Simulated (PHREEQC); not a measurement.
Dissolve 0.0032 mol/kgw NH3, 0.029 mol/kgw CO2 and 0.00032 mol/kgw K3PO4 at 20 °C and 300 atm. Closed to the air; pH follows from the charge balance.

Equilibrium calculation in PHREEQC: ion-association model, phreeqc.dat.

Each row changes one thing in this solution. No solid was allowed to form.

| case | pH | ionic strength (mol/kgw) | HPO4-2 (mol/kgw) | NH3 (mol/kgw) | KHPO4- (mol/kgw) |
|---|---|---|---|---|---|
| as made | 5.39 | 0.00417 | 7.69e-6 | 2.68e-7 | 8.55e-9 |
| K3PO4 from 0.00032 to 0.00048 mol/kgw | 5.43 | 0.00466 | 1.27e-5 | 2.92e-7 | 2.09e-8 |
| K3PO4 from 0.00032 to 0.00016 mol/kgw | 5.35 | 0.00369 | 3.47e-6 | 2.45e-7 | 1.96e-9 |
| K3PO4 from 0.00032 to 0.00064 mol/kgw | 5.46 | 0.00514 | 1.85e-5 | 3.15e-7 | 4.01e-8 |
| CO2 left out | 10.71 | 0.00147 | 0.000308 | 0.00303 | 3.79e-7 |
| K3PO4 from 0.00032 to 0.000288 mol/kgw | 5.38 | 0.00407 | 6.79e-6 | 2.63e-7 | 6.81e-9 |
| NH3 replaced by NH4HS at the same molality | 5.38 | 0.00417 | 7.48e-6 | 2.61e-7 | 8.31e-9 |
| NH3 replaced by (NH4)2SiF6 at the same molality | 3.33 | 0.0105 | 7.32e-8 | 4.54e-9 | 7.10e-11 |

Some of these states are supersaturated (in Quartz (slow to form), Chalcedony (slow to form), for instance). Under pressure, the constants of complexes without a molar volume in the database are unreliable. SiF6-2 is the database's only silicon fluoride.
